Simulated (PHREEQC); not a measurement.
PHREEQC input (ion-association model, wateq4f.dat):

```
SOLUTION 1
  temp 75
  units mol/kgw
  pH 7 charge
  S(6) 0.21
  Li 0.42
END
```

Output (species under 1e-12 mol/kgw left out):

```
Initial solution 1.

-----------------------------Solution composition------------------------------

	Elements           Molality       Moles

	Li                4.200e-01   4.200e-01
	S(6)              2.100e-01   2.100e-01

----------------------------Description of solution----------------------------

                                       pH  =   6.856      Charge balance
                                       pe  =   4.000
                        Activity of water  =   0.990
                 Ionic strength (mol/kgw)  =   5.346e-01
                       Mass of water (kg)  =   1.000e+00
                 Total alkalinity (eq/kg)  =  -1.355e-13
                       Temperature (°C)  =  75.00
                  Electrical balance (eq)  =  -3.800e-09
 Percent error, 100*(Cat-|An|)/(Cat+|An|)  =  -0.00
                               Iterations  =   4
                                  Total H  = 1.110124e+02
                                  Total O  = 5.634622e+01

----------------------------Distribution of species----------------------------

                                               Log       Log       Log    mole V
   Species          Molality    Activity  Molality  Activity     Gamma  cm³/mol

   OH-             2.312e-06   1.388e-06    -5.636    -5.858    -0.222     (0)
   H+              1.870e-07   1.392e-07    -6.728    -6.856    -0.128      0.00
   H2O             5.551e+01   9.901e-01     1.744    -0.004     0.000     18.48
Li            4.200e-01
   Li+             3.723e-01   2.537e-01    -0.429    -0.596    -0.166     (0)
   LiSO4-          4.772e-02   3.118e-02    -1.321    -1.506    -0.185     (0)
S(6)          2.100e-01
   SO4-2           1.623e-01   2.815e-02    -0.790    -1.551    -0.761     (0)
   LiSO4-          4.772e-02   3.118e-02    -1.321    -1.506    -0.185     (0)
   HSO4-           2.125e-06   1.354e-06    -5.673    -5.868    -0.196     (0)

------------------------------Saturation indices-------------------------------

  Phase               SI** log IAP   log K(348 K,   1 atm)

  H2(g)           -21.71    -25.05   -3.34  H2
  H2O(g)           -0.41     -0.00    0.40  H2O
  O2(g)           -25.38    -28.47   -3.10  O2

**For a gas, SI = log10(fugacity). Fugacity = pressure * phi / 1 atm.
  For ideal gases, phi = 1.
```

Precipitation was switched off in this run. Constants without temperature data keep their 25 °C values here. Rows of some solids may be left out of the saturation table. The pe isn't typed and stays at its default of 4, so the indices of metals, sulfur and redox gases mean little. Solids whose constants lack an enthalpy keep their 25 °C log K in the table.
